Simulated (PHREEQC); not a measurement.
Part of a PHREEQC output (ion-association model, wateq4f.dat) (species under 1e-09 mol/kgw left out):

```
Initial solution 1.

-----------------------------Solution composition------------------------------

	Elements           Molality       Moles

	Cl                1.500e-01   1.500e-01
	Fe(2)             7.500e-02   7.500e-02
	Mn(2)             2.700e-02   2.700e-02
	Na                1.680e-03   1.680e-03
	S(6)              2.784e-02   2.784e-02

----------------------------Description of solution----------------------------

                                       pH  =   5.677      Charge balance
                                       pe  =   4.000
                        Activity of water  =   0.996
                 Ionic strength (mol/kgw)  =   2.639e-01
                       Mass of water (kg)  =   1.000e+00
                 Total alkalinity (eq/kg)  =  -5.156e-16
                       Temperature (°C)  =  25.00
                  Electrical balance (eq)  =   2.843e-12
 Percent error, 100*(Cat-|An|)/(Cat+|An|)  =   0.00
                               Iterations  =   6
                                  Total H  = 1.110124e+02
                                  Total O  = 5.561758e+01

----------------------------Distribution of species----------------------------

                                               Log       Log       Log    mole V
   Species          Molality    Activity  Molality  Activity     Gamma  cm³/mol

   H+              2.673e-06   2.103e-06    -5.573    -5.677    -0.104      0.00
   OH-             6.924e-09   4.738e-09    -8.160    -8.324    -0.165     (0)
   H2O             5.551e+01   9.956e-01     1.744    -0.002     0.000     18.07
Cl            1.500e-01
   Cl-             1.430e-01   9.874e-02    -0.845    -1.006    -0.161     (0)
   FeCl+           3.460e-03   2.494e-03    -2.461    -2.603    -0.142     (0)
   MnCl+           3.360e-03   2.422e-03    -2.474    -2.616    -0.142     (0)
   MnCl2           9.824e-05   1.044e-04    -4.008    -3.981     0.026     (0)
   MnCl3-          3.938e-06   2.839e-06    -5.405    -5.547    -0.142     (0)
Fe(2)         7.500e-02
   Fe+2            6.071e-02   1.830e-02    -1.217    -1.738    -0.521     (0)
   FeSO4           1.083e-02   1.151e-02    -1.965    -1.939     0.026     (0)
   FeCl+           3.460e-03   2.494e-03    -2.461    -2.603    -0.142     (0)
   FeOH+           3.799e-06   2.739e-06    -5.420    -5.562    -0.142     (0)
   FeHSO4+         2.160e-07   1.591e-07    -6.666    -6.798    -0.133     (0)
Mn(2)         2.700e-02
   Mn+2            1.997e-02   6.021e-03    -1.700    -2.220    -0.521     (0)
   MnSO4           3.564e-03   3.787e-03    -2.448    -2.422     0.026     (0)
   MnCl+           3.360e-03   2.422e-03    -2.474    -2.616    -0.142     (0)
   MnCl2           9.824e-05   1.044e-04    -4.008    -3.981     0.026     (0)
   MnCl3-          3.938e-06   2.839e-06    -5.405    -5.547    -0.142     (0)
   MnOH+           1.016e-07   7.326e-08    -6.993    -7.135    -0.142     (0)
Na            1.680e-03
   Na+             1.651e-03   1.205e-03    -2.782    -2.919    -0.137     (0)
   NaSO4-          2.929e-05   2.136e-05    -4.533    -4.670    -0.137     (0)
S(6)          2.784e-02
   SO4-2           1.342e-02   3.537e-03    -1.872    -2.451    -0.579     (0)
   FeSO4           1.083e-02   1.151e-02    -1.965    -1.939     0.026     (0)
   MnSO4           3.564e-03   3.787e-03    -2.448    -2.422     0.026     (0)
   NaSO4-          2.929e-05   2.136e-05    -4.533    -4.670    -0.137     (0)
   HSO4-           1.019e-06   7.233e-07    -5.992    -6.141    -0.149     (0)
   FeHSO4+         2.160e-07   1.591e-07    -6.666    -6.798    -0.133     (0)

------------------------------Saturation indices-------------------------------

  Phase               SI** log IAP   log K(298 K,   1 atm)

  Birnessite      -15.12     28.48   43.60  MnO2
  H2(g)           -19.35    -22.50   -3.15  H2
  H2O(g)           -1.51     -0.00    1.51  H2O
  Halite           -5.51     -3.92    1.58  NaCl
  Hausmannite     -14.28     46.75   61.03  Mn3O4
  Manganite        -6.53     18.81   25.34  MnOOH
  Melanterite      -1.99     -4.20   -2.21  FeSO4:7H2O
  Mirabilite       -7.19     -8.31   -1.11  Na2SO4:10H2O
  MnCl2:4H2O       -6.95     -4.24    2.71  MnCl2:4H2O
  MnSO4            -7.34     -4.67    2.67  MnSO4
  Nsutite         -14.08     28.48   42.56  MnO2
  O2(g)           -44.48    -47.38   -2.89  O2
  Pyrochroite      -6.07      9.13   15.20  Mn(OH)2
  Pyrolusite      -12.90     28.48   41.38  MnO2
  Thenardite       -8.11     -8.29   -0.18  Na2SO4

**For a gas, SI = log10(fugacity). Fugacity = pressure * phi / 1 atm.
  For ideal gases, phi = 1.
```

Task: What share of the Fe does its main species hold, and what mean charge does dissolved Fe carry?

Result: Fe+2 holds 81 % of the Fe; over all its species the charge per Fe is 1.67.

This is a speciation only: nothing precipitates in the calculation. Rows of some solids may be left out of the saturation table. The pe isn't typed and stays at its default of 4, so the indices of metals, sulfur and redox gases mean little.
